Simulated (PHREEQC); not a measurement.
PHREEQC input (ion-association model, phreeqc.dat):

```
SOLUTION 1
  temp 25
  units mol/kgw
  pH 7 charge
  S(6) 0.0065
  Mn(2) 0.0065
  Cl 0.0091
END
```

Output (species under 1e-10 mol/kgw left out):

```
Initial solution 1.

-----------------------------Solution composition------------------------------

	Elements           Molality       Moles

	Cl                9.100e-03   9.100e-03
	Mn(2)             6.500e-03   6.500e-03
	S(6)              6.500e-03   6.500e-03

----------------------------Description of solution----------------------------

                                       pH  =   2.180      Charge balance
                                       pe  =   4.000
    Specific Conductance (µS/cm,  25°C)  = 3986
                        Density (g/cm³)  =   0.99815
                               Volume (L)  =   1.00317
                        Activity of water  =   1.000
                 Ionic strength (mol/kgw)  =   2.741e-02
                       Mass of water (kg)  =   1.000e+00
                 Total alkalinity (eq/kg)  =  -9.100e-03
                       Temperature (°C)  =  25.00
                  Electrical balance (eq)  =   1.933e-15
 Percent error, 100*(Cat-|An|)/(Cat+|An|)  =   0.00
                               Iterations  =  10
                                  Total H  = 1.110215e+02
                                  Total O  = 5.553222e+01

----------------------------Distribution of species----------------------------

                                               Log       Log       Log    mole V
   Species          Molality    Activity  Molality  Activity     Gamma  cm³/mol

   H+              7.534e-03   6.612e-03    -2.123    -2.180    -0.057      0.00
   H2O             5.551e+01   9.995e-01     1.744    -0.000     0.000     18.07
Cl            9.100e-03
   Cl-             8.992e-03   7.653e-03    -2.046    -2.116    -0.070     18.20
   MnCl+           1.072e-04   9.203e-05    -3.970    -4.036    -0.066     -3.00
   MnCl2           3.055e-07   3.074e-07    -6.515    -6.512     0.003     85.89
   MnCl3-          7.550e-10   6.480e-10    -9.122    -9.188    -0.066     43.54
Mn(2)         6.500e-03
   Mn+2            5.306e-03   2.952e-03    -2.275    -2.530    -0.255    -19.18
   MnSO4           1.086e-03   1.093e-03    -2.964    -2.961     0.003     22.54
   MnCl+           1.072e-04   9.203e-05    -3.970    -4.036    -0.066     -3.00
   MnCl2           3.055e-07   3.074e-07    -6.515    -6.512     0.003     85.89
   MnCl3-          7.550e-10   6.480e-10    -9.122    -9.188    -0.066     43.54
S(6)          6.500e-03
   SO4-2           3.847e-03   2.082e-03    -2.415    -2.681    -0.267     15.02
   HSO4-           1.566e-03   1.339e-03    -2.805    -2.873    -0.068     40.40
   MnSO4           1.086e-03   1.093e-03    -2.964    -2.961     0.003     22.54

------------------------------Saturation indices-------------------------------

  Phase               SI** log IAP   log K(298 K,   1 atm)

  H2(g)           -12.41    -15.51   -3.10  H2
  H2O(g)           -1.50     -0.00    1.50  H2O
  Hausmannite     -43.18     17.85   61.03  Mn3O4
  Manganite       -17.33      8.01   25.34  MnOOH
  O2(g)           -58.47    -61.36   -2.89  O2
  Pyrochroite     -13.37      1.83   15.20  Mn(OH)2
  Pyrolusite      -27.19     14.19   41.38  MnO2:H2O

**For a gas, SI = log10(fugacity). Fugacity = pressure * phi / 1 atm.
  For ideal gases, phi = 1.
```

Precipitation was switched off in this run. Complexes and solids missing from the database can't appear. Rows of some solids may be left out of the saturation table. The pe isn't typed and stays at its default of 4, so the indices of metals, sulfur and redox gases mean little.
